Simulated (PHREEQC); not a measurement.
Part of a PHREEQC output (ion-association model, wateq4f.dat) (species under 1e-09 mol/kgw left out):

```
Initial solution 1.

-----------------------------Solution composition------------------------------

	Elements           Molality       Moles

	Cl                2.000e-01   2.000e-01
	Mn(2)             8.600e-03   8.600e-03
	Na                1.400e-01   1.400e-01
	Ni                3.000e-02   3.000e-02
	S(6)              8.600e-03   8.600e-03

----------------------------Description of solution----------------------------

                                       pH  =   6.008      Charge balance
                                       pe  =   4.000
                        Activity of water  =   0.994
                 Ionic strength (mol/kgw)  =   2.399e-01
                       Mass of water (kg)  =   1.000e+00
                 Total alkalinity (eq/kg)  =   8.028e-18
                       Temperature (°C)  =  25.00
                  Electrical balance (eq)  =  -1.213e-15
 Percent error, 100*(Cat-|An|)/(Cat+|An|)  =  -0.00
                               Iterations  =   5
                                  Total H  = 1.110124e+02
                                  Total O  = 5.554062e+01

----------------------------Distribution of species----------------------------

                                               Log       Log       Log    mole V
   Species          Molality    Activity  Molality  Activity     Gamma  cm³/mol

   H+              1.241e-06   9.814e-07    -5.906    -6.008    -0.102      0.00
   OH-             1.464e-08   1.014e-08    -7.834    -7.994    -0.160     (0)
   H2O             5.551e+01   9.936e-01     1.744    -0.003     0.000     18.07
Cl            2.000e-01
   Cl-             1.929e-01   1.346e-01    -0.715    -0.871    -0.156     (0)
   NiCl+           3.250e-03   2.404e-03    -2.488    -2.619    -0.131     (0)
   MnCl+           1.526e-03   1.109e-03    -2.817    -2.955    -0.138     (0)
   NiCl2           1.112e-03   1.175e-03    -2.954    -2.930     0.024     (0)
   MnCl2           6.167e-05   6.518e-05    -4.210    -4.186     0.024     (0)
   MnCl3-          3.323e-06   2.416e-06    -5.478    -5.617    -0.138     (0)
Mn(2)         8.600e-03
   Mn+2            6.522e-03   2.023e-03    -2.186    -2.694    -0.508     (0)
   MnCl+           1.526e-03   1.109e-03    -2.817    -2.955    -0.138     (0)
   MnSO4           4.873e-04   5.149e-04    -3.312    -3.288     0.024     (0)
   MnCl2           6.167e-05   6.518e-05    -4.210    -4.186     0.024     (0)
   MnCl3-          3.323e-06   2.416e-06    -5.478    -5.617    -0.138     (0)
   MnOH+           7.241e-08   5.264e-08    -7.140    -7.279    -0.138     (0)
Na            1.400e-01
   Na+             1.390e-01   1.021e-01    -0.857    -0.991    -0.134     (0)
   NaSO4-          9.965e-04   7.325e-04    -3.002    -3.135    -0.134     (0)
Ni            3.000e-02
   Ni+2            2.376e-02   7.111e-03    -1.624    -2.148    -0.524     (0)
   NiCl+           3.250e-03   2.404e-03    -2.488    -2.619    -0.131     (0)
   NiSO4           1.878e-03   1.985e-03    -2.726    -2.702     0.024     (0)
   NiCl2           1.112e-03   1.175e-03    -2.954    -2.930     0.024     (0)
   NiOH+           1.344e-06   9.938e-07    -5.872    -6.003    -0.131     (0)
   Ni(SO4)2-2      5.097e-07   1.526e-07    -6.293    -6.817    -0.524     (0)
S(6)          8.600e-03
   SO4-2           5.237e-03   1.431e-03    -2.281    -2.844    -0.563     (0)
   NiSO4           1.878e-03   1.985e-03    -2.726    -2.702     0.024     (0)
   NaSO4-          9.965e-04   7.325e-04    -3.002    -3.135    -0.134     (0)
   MnSO4           4.873e-04   5.149e-04    -3.312    -3.288     0.024     (0)
   Ni(SO4)2-2      5.097e-07   1.526e-07    -6.293    -6.817    -0.524     (0)
   HSO4-           1.907e-07   1.366e-07    -6.720    -6.865    -0.145     (0)

------------------------------Saturation indices-------------------------------

  Phase               SI** log IAP   log K(298 K,   1 atm)

  Birnessite      -14.27     29.33   43.60  MnO2
  Bunsenite        -2.58      9.87   12.45  NiO
  H2(g)           -20.02    -23.17   -3.15  H2
  H2O(g)           -1.51     -0.00    1.51  H2O
  Halite           -3.44     -1.86    1.58  NaCl
  Hausmannite     -13.06     47.97   61.03  Mn3O4
  Manganite        -6.02     19.32   25.34  MnOOH
  Mirabilite       -3.74     -4.85   -1.11  Na2SO4:10H2O
  MnCl2:4H2O       -7.16     -4.45    2.71  MnCl2:4H2O
  MnSO4            -8.21     -5.54    2.67  MnSO4
  Morenosite       -2.65     -5.01   -2.36  NiSO4:7H2O
  Ni(OH)2          -0.94      9.86   10.80  Ni(OH)2
  Ni4(OH)6SO4      -7.40     24.60   32.00  Ni4(OH)6SO4
  Nsutite         -13.23     29.33   42.56  MnO2
  O2(g)           -43.16    -46.05   -2.89  O2
  Pyrochroite      -5.88      9.32   15.20  Mn(OH)2
  Pyrolusite      -12.05     29.33   41.38  MnO2
  Retgersite       -2.97     -5.01   -2.04  NiSO4:6H2O
  Thenardite       -4.65     -4.83   -0.18  Na2SO4

**For a gas, SI = log10(fugacity). Fugacity = pressure * phi / 1 atm.
  For ideal gases, phi = 1.
```

What share of the Cl does its main species hold, and what mean charge does dissolved Cl carry?

Cl- holds 96 % of the Cl; over all its species the charge per Cl is -0.94.

Precipitation was switched off in this run. Rows of some solids may be left out of the saturation table. The pe isn't typed and stays at its default of 4, so the indices of metals, sulfur and redox gases mean little.
